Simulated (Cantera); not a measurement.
An adiabatic, constant-volume homogeneous reactor starts with C2H4 : O2 : N2 = 1 : 3.7 : 13.9 (molar parts), equivalence ratio 0.81, at 1448 K and 6.42 atm. Integrator tolerance rtol = 1e-08.

Cantera simulation using GRI-Mech 3.0 (53 species, 325 reactions); the numbers are that mechanism's predictions, not measurements. GRI-Mech 3.0 was tuned for natural gas; its chemistry of ethylene as a main component is partial and can be far from experiment. Above 3000 K some thermodynamic fits are extrapolated.

### Question
What does this change do: constant pressure in place of constant volume?

### Answer
```json
[
 {"quantity": "time of steepest temperature rise", "before": "10.8 µs", "after": "11.6 µs"},
 {"quantity": "temperature at 5.00 s", "before": "3051 K", "after": "2838 K"},
 {"quantity": "equilibrium temperature", "before": "3051 K", "after": "2838 K"},
 {"quantity": "x(C2H4) at 5.00 s", "before": "<1e-12 (gas-phase equilibrium <1e-12)", "after": "<1e-12 (gas-phase equilibrium <1e-12)"},
 {"quantity": "x(O2) at 5.00 s", "before": "0.0397 (gas-phase equilibrium 0.0397)", "after": "0.0392 (gas-phase equilibrium 0.0392)"},
 {"quantity": "x(H2O2) at 5.00 s", "before": "1.21e-6 (gas-phase equilibrium 1.21e-6)", "after": "6.21e-7 (gas-phase equilibrium 6.21e-7)"},
 {"quantity": "x(O) at 5.00 s", "before": "0.00717 (gas-phase equilibrium 0.00717)", "after": "0.00492 (gas-phase equilibrium 0.00492)"},
 {"quantity": "x(CH2) at 5.00 s", "before": "<1e-12 (gas-phase equilibrium <1e-12)", "after": "<1e-12 (gas-phase equilibrium <1e-12)"},
 {"quantity": "x(CO) at 5.00 s", "before": "0.0362 (gas-phase equilibrium 0.0362)", "after": "0.0274 (gas-phase equilibrium 0.0274)"},
 {"quantity": "x(C2H2) at 5.00 s", "before": "<1e-12 (gas-phase equilibrium <1e-12)", "after": "<1e-12 (gas-phase equilibrium <1e-12)"}
]
```

### Question
What does this change do: initial temperature 1448 to 1000 K?

### Answer
| quantity | before | after |
|---|---|---|
| time of steepest temperature rise | 10.8 µs | 0.112 s |
| temperature at 5.00 s | 3051 K | 2890 K |
| equilibrium temperature | 3051 K | 2890 K |
| x(C2H4) at 5.00 s | <1e-12 (gas-phase equilibrium <1e-12) | <1e-12 (gas-phase equilibrium <1e-12) |
| x(O2) at 5.00 s | 0.0397 (gas-phase equilibrium 0.0397) | 0.0368 (gas-phase equilibrium 0.0368) |
| x(H2O2) at 5.00 s | 1.21e-6 (gas-phase equilibrium 1.21e-6) | 1.16e-6 (gas-phase equilibrium 1.16e-6) |
| x(O) at 5.00 s | 0.00717 (gas-phase equilibrium 0.00717) | 0.00338 (gas-phase equilibrium 0.00338) |
| x(CH2) at 5.00 s | <1e-12 (gas-phase equilibrium <1e-12) | <1e-12 (gas-phase equilibrium <1e-12) |
| x(CO) at 5.00 s | 0.0362 (gas-phase equilibrium 0.0362) | 0.0219 (gas-phase equilibrium 0.0219) |
| x(C2H2) at 5.00 s | <1e-12 (gas-phase equilibrium <1e-12) | <1e-12 (gas-phase equilibrium <1e-12) |
